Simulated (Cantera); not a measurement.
Input: 1 mol Si, 0.043 mol CO2, 600 mol N2, equilibrated at 99000 Pa.

Equilibrium computed with Cantera from the NASA thermochemical tables; the gas is ideal and each condensed phase is pure. Candidate condensed phases: C, Si, SiC, SiO2, Si2N2O, Si3N4; 34 gas species. Kinetics and transport are ignored. All values below are at 1848 K.

Base state: N2 1.000, SiO 7.17e-5, CO 7.17e-5 (mole fractions); condensed: Si3N4(s).

Problem. What changes in the equilibrium state with this change: Si replaced by SiC?

Solution. 
```tsv
species	before	after
N2	1.000	1.000
CO	7.17e-5	0.000138
SiO	7.17e-5	5.03e-6
Si3N4(s), mol	0.319	0.0122
SiC(s), mol	0	0.960
```
Mutual solubility and eutectic melting of coexisting phases are not modelled.

Problem. What changes in the equilibrium state with this change: pressure from 99000 Pa to 1.50 Pa?

Solution. 
| species | before | after |
|---|---|---|
| N2 | 1.000 | 0.998 |
| Si | 4.52e-7 | 0.00159 |
| SiO | 7.17e-5 | 7.16e-5 |
| CO | 7.17e-5 | 7.15e-5 |
| Si3N4(s), mol | 0.319 | 0 |
